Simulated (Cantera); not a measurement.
Source: NASA polynomial tables (part measured, part estimated), evaluated in Cantera. Values are per mole of reaction as written; species without (g) are pure solids or liquids, kept so even where they would boil at 1 bar.

Q: Between 300 and 925 K, where is each reaction favourable under standard conditions?
- 4 TiCl2 + O2(g) → 2 TiO(g) + 2 TiCl4(g)
- Cl(g) + TiCl2 → TiCl3

A: 
- 4 TiCl2 + O2(g) → 2 TiO(g) + 2 TiCl4(g): ΔG° is 458 kJ at 300 K and 93 kJ at 925 K; it stays positive (K < 1). ΔH° is 603 kJ and ΔS° 551 J/K at 925 K.
- Cl(g) + TiCl2 → TiCl3: ΔG° is -294 kJ at 300 K and -224 kJ at 925 K; it stays negative (K > 1). ΔH° is -327 kJ and ΔS° -111 J/K at 925 K.
